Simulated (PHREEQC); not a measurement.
PHREEQC input (ion-association model, phreeqc.dat):

```
SOLUTION 1
  temp 32
  units mol/kgw
  pH 7 charge
  S(6) 0.025
  Na 0.025088
  B 0.000176
END
```

Output (species under 1e-08 mol/kgw left out):

```
Initial solution 1.

-----------------------------Solution composition------------------------------

	Elements           Molality       Moles

	B                 1.760e-04   1.760e-04
	Na                2.509e-02   2.509e-02
	S(6)              2.500e-02   2.500e-02

----------------------------Description of solution----------------------------

                                       pH  =   1.913      Charge balance
                                       pe  =   4.000
    Specific Conductance (µS/cm,  32°C)  = 8773
                        Density (g/cm³)  =   0.99738
                               Volume (L)  =   1.00565
                        Activity of water  =   0.999
                 Ionic strength (mol/kgw)  =   5.238e-02
                       Mass of water (kg)  =   1.000e+00
                 Total alkalinity (eq/kg)  =  -2.491e-02
                       Temperature (°C)  =  32.00
                  Electrical balance (eq)  =  -1.162e-11
 Percent error, 100*(Cat-|An|)/(Cat+|An|)  =  -0.00
                               Iterations  =   9
                                  Total H  = 1.110379e+02
                                  Total O  = 5.560674e+01

----------------------------Distribution of species----------------------------

                                               Log       Log       Log    mole V
   Species          Molality    Activity  Molality  Activity     Gamma  cm³/mol

   H+              1.438e-02   1.223e-02    -1.842    -1.913    -0.070      0.00
   H2O             5.551e+01   9.989e-01     1.744    -0.000     0.000     18.11
B             1.760e-04
   H3BO3           1.760e-04   1.781e-04    -3.754    -3.749     0.005     39.72
Na            2.509e-02
   Na+             2.431e-02   1.994e-02    -1.614    -1.700    -0.086     -0.88
   NaSO4-          7.824e-04   6.449e-04    -3.107    -3.191    -0.084     15.26
S(6)          2.500e-02
   SO4-2           1.369e-02   6.180e-03    -1.864    -2.209    -0.345     16.04
   HSO4-           1.053e-02   8.598e-03    -1.978    -2.066    -0.088     40.87
   NaSO4-          7.824e-04   6.449e-04    -3.107    -3.191    -0.084     15.26

------------------------------Saturation indices-------------------------------

  Phase               SI** log IAP   log K(305 K,   1 atm)

  H2(g)           -11.89    -15.00   -3.12  H2
  H2O(g)           -1.33     -0.00    1.33  H2O
  O2(g)           -57.23    -60.16   -2.94  O2

**For a gas, SI = log10(fugacity). Fugacity = pressure * phi / 1 atm.
  For ideal gases, phi = 1.
```

This is a speciation only: nothing precipitates in the calculation. Rows of some solids may be left out of the saturation table. The pe isn't typed and stays at its default of 4, so the indices of metals, sulfur and redox gases mean little. Solids whose constants lack an enthalpy keep their 25 °C log K in the table.
